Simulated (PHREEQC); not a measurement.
A solution holds 0.0014 mol/kgw SrCl2, 0.0087 mol/kgw Na2SO4 and 7.6e-05 mol/kgw H4SiO4, at 25 °C. Closed to the air; pH follows from the charge balance.

Computed with PHREEQC (ion-association model, phreeqc.dat).

```csv
quantity,before,after
pH,6.91,6.59
ionic strength (mol/kgw),0.0278,0.0274
SO4-2 (mol/kgw),0.00790,0.00776
Sr+2 (mol/kgw),0.000964,0.000876
SrSO4 (mol/kgw),0.000436,0.000524
NaSO4- (mol/kgw),0.000362,0.000417
SI of Celestite (SrSO4),+1.01,+1.14
SI of Halite (NaCl),-6.03,-6.06
```

Question: Which change was made?
A. temperature from 25 to 60 °C
B. diluted 2-fold with water
C. H4SiO4 left out
D. temperature from 25 to 5 °C

Answer: A, temperature from 25 to 60 °C

Precipitation was switched off in this run. Some of these states are supersaturated (in Celestite, for instance). At this temperature some constants are extrapolated from 25 °C, and those without enthalpy data are left unchanged.
